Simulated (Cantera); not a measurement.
A Cantera script and what it prints.

```python
import numpy as np
import cantera as ct

gas_names = [...]  # 113 gases of nasa_gas.yaml made of C, F, H, Si
cond_names = """
    C(gr) C6H6(L) C7H8(L) C8H18(L),n-octa Si(cr) Si(L) SiC(b)
""".split()


# ... load() reads the species with a 1 bar reference pressure and builds the phases ...
atoms = {
    'SiF4': {'Si': 1, 'F': 4},
    'CH4': {'C': 1, 'H': 4},
    'H2': {'H': 2},
}
top_T = {'C(gr)': 4500, 'SiC(b)': 3050}  # K; cautious upper limits of use, not melting points


# ... equilibrate(T, P, feed) seeds the gas with the atoms and calls Mixture.equilibrate('TP', solver="gibbs", rtol=1e-10, max_steps=50000) ...
results = []
feed = {'SiF4': 1, 'CH4': 0.86, 'H2': 140}  # mol
for P in [100, 320, 1000, 3200, 10000, 32000, 100000]:
    for T in [925, 1075, 1225, 1375, 1525, 1675, 1825, 1975, 2125, 2275, 2425, 2575]:
        mix = equilibrate(T, P, feed)
        results.append((T, P, feed, dict(zip(mix.species_names, mix.species_moles))))

for T, P, feed, n in results:
    print(f"{T:7g} {P:10.4g}  " + (" + ".join(c for c in cond_names if n.get(c, 0) > 1e-12) or "gas only"))
```

Result:

```
    925        100  C(gr) + SiC(b)
   1075        100  C(gr) + SiC(b)
   1225        100  C(gr) + SiC(b)
   1375        100  C(gr) + SiC(b)
   1525        100  C(gr) + SiC(b)
   1675        100  C(gr) + SiC(b)
   1825        100  C(gr) + SiC(b)
   1975        100  C(gr) + SiC(b)
   2125        100  C(gr)
   2275        100  gas only
   2425        100  gas only
   2575        100  gas only
    925        320  C(gr)
   1075        320  C(gr) + SiC(b)
   1225        320  C(gr) + SiC(b)
   1375        320  C(gr) + SiC(b)
   1525        320  C(gr) + SiC(b)
   1675        320  C(gr) + SiC(b)
   1825        320  C(gr) + SiC(b)
   1975        320  C(gr) + SiC(b)
   2125        320  C(gr)
   2275        320  gas only
   2425        320  gas only
   2575        320  gas only
    925       1000  C(gr)
   1075       1000  C(gr) + SiC(b)
   1225       1000  C(gr) + SiC(b)
   1375       1000  C(gr) + SiC(b)
   1525       1000  C(gr) + SiC(b)
   1675       1000  C(gr) + SiC(b)
   1825       1000  C(gr) + SiC(b)
   1975       1000  C(gr) + SiC(b)
   2125       1000  C(gr) + SiC(b)
   2275       1000  gas only
   2425       1000  gas only
   2575       1000  gas only
    925       3200  gas only
   1075       3200  C(gr) + SiC(b)
   1225       3200  C(gr) + SiC(b)
   1375       3200  C(gr) + SiC(b)
   1525       3200  C(gr) + SiC(b)
   1675       3200  C(gr) + SiC(b)
   1825       3200  C(gr) + SiC(b)
   1975       3200  C(gr) + SiC(b)
   2125       3200  SiC(b)
   2275       3200  gas only
   2425       3200  gas only
   2575       3200  gas only
    925      1e+04  gas only
   1075      1e+04  C(gr)
   1225      1e+04  C(gr) + SiC(b)
   1375      1e+04  C(gr) + SiC(b)
   1525      1e+04  C(gr) + SiC(b)
   1675      1e+04  C(gr) + SiC(b)
   1825      1e+04  C(gr) + SiC(b)
   1975      1e+04  C(gr) + SiC(b)
   2125      1e+04  SiC(b)
   2275      1e+04  SiC(b)
   2425      1e+04  gas only
   2575      1e+04  gas only
    925    3.2e+04  gas only
   1075    3.2e+04  gas only
   1225    3.2e+04  C(gr) + SiC(b)
   1375    3.2e+04  C(gr) + SiC(b)
   1525    3.2e+04  C(gr) + SiC(b)
   1675    3.2e+04  C(gr) + SiC(b)
   1825    3.2e+04  C(gr) + SiC(b)
   1975    3.2e+04  C(gr) + SiC(b)
   2125    3.2e+04  SiC(b)
   2275    3.2e+04  SiC(b)
   2425    3.2e+04  gas only
   2575    3.2e+04  gas only
    925      1e+05  gas only
   1075      1e+05  gas only
   1225      1e+05  gas only
   1375      1e+05  C(gr) + SiC(b)
   1525      1e+05  C(gr) + SiC(b)
   1675      1e+05  C(gr) + SiC(b)
   1825      1e+05  C(gr) + SiC(b)
   1975      1e+05  C(gr) + SiC(b)
   2125      1e+05  SiC(b)
   2275      1e+05  SiC(b)
   2425      1e+05  SiC(b)
   2575      1e+05  gas only
```

Equilibrium computed with Cantera from the NASA thermochemical tables; the gas is ideal and each condensed phase is pure. The tables' values for SiF2, SiF3 are old estimates.
